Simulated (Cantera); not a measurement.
Standard-state values (1 bar) from the NASA 1993 polynomials, evaluated with Cantera. Values are per mole of reaction as written; species without (g) are pure solids or liquids, kept so even where they would boil at 1 bar.

4 HgO + NH₃(g) ⇌ 4 Hg(g) + NO(g) + 3 OH(g), with ΔH° = 863.9 kJ and ΔS° = 987.9 J/K at 300 K.

Task: How far is the shortcut ΔG° ≈ ΔH°(300 K) − T·ΔS°(300 K) from the full temperature-dependent value at 523, 573, 623, 673, 723, 773, 823, 873, 923 K?

Result: 
```tsv
T (K)	shortcut (kJ)	full (kJ)	difference (kJ)	difference in log10 K
523	347.2	348.8	-1.6	0.16
573	297.8	300.3	-2.5	0.23
623	248.4	252.1	-3.7	0.31
673	199.0	204.1	-5.1	0.40
723	149.6	156.4	-6.8	0.49
773	100.3	108.9	-8.7	0.59
823	50.9	61.7	-10.8	0.69
873	1.5	14.7	-13.2	0.79
923	-47.9	-32.1	-15.8	0.90
```
The shortcut ignores the heat-capacity change of the reaction.
